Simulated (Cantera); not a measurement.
What does this Cantera script print?

```python
import numpy as np
import cantera as ct

gas_names = [...]  # 93 gases of nasa_gas.yaml made of C, H, N, Ti
cond_names = """
    C(gr) C6H6(L) C7H8(L) C8H18(L),n-octa Ti(a) Ti(b) Ti(L) TiC(s) TiC(L) TiN(s) TiN(L)
""".split()


# ... load() reads the species with a 1 bar reference pressure and builds the phases ...
atoms = {
    'Ti': {'Ti': 1},
    'NH3': {'N': 1, 'H': 3},
    'CH4': {'C': 1, 'H': 4},
}
top_T = {'C(gr)': 4500}  # K; cautious upper limits of use, not melting points


# ... equilibrate(T, P, feed) seeds the gas with the atoms and calls Mixture.equilibrate('TP', solver="vcs", rtol=1e-11, max_steps=5000) ...
results = []
feed = {'Ti': 1, 'NH3': 1.1, 'CH4': 0.14}  # mol
T = 1398  # K
P = 1000  # Pa
mix = equilibrate(T, P, feed)
results.append((T, P, feed, dict(zip(mix.species_names, mix.species_moles))))
print(gas.report(threshold=1e-06))
for i in range(1, mix.n_phases):
    print(f"{mix.phase(i).name:16s} {mix.phase_moles(i):12.5e} mol")
```

Output:

```
       temperature   1398 K
          pressure   1000 Pa
           density   0.00030436 kg/m^3
  mean mol. weight   3.5378 kg/kmol
   phase of matter   gas

                          1 kg             1 kmol
                     ---------------   ---------------
          enthalpy        9.3783e+06        3.3179e+07  J
   internal energy        6.0928e+06        2.1555e+07  J
           entropy             62316        2.2046e+05  J/K
    Gibbs function       -7.7739e+07       -2.7503e+08  J
 heat capacity c_p            9070.6             32090  J/K
 heat capacity c_v            6720.4             23776  J/K

                      mass frac. Y      mole frac. X     chem. pot. / RT
                     ---------------   ---------------   ---------------
               CH4        0.00011272        2.4856e-05           -48.635
                 H        1.3081e-05         4.591e-05           -11.533
               HCN        0.00056178        7.3539e-05           -30.658
                H2           0.53645            0.9414           -23.066
                N2           0.46285          0.058452           -33.243
     [  +88 minor]        1.4735e-05        2.0442e-06

C(gr)             0.00000e+00 mol
Ti(b)             0.00000e+00 mol
TiC(s)            1.39793e-01 mol
TiN(s)            8.60207e-01 mol
```

Method: chemical equilibrium by Gibbs-energy minimisation in Cantera with the NASA 1993 tables (ideal gas, pure condensed phases). Mutual solubility and eutectic melting of coexisting phases are not modelled. TiN, TiC: taken at fixed stoichiometry. Condensed phases not in the tables: solid solutions among these carbides, nitrides and lower oxides.
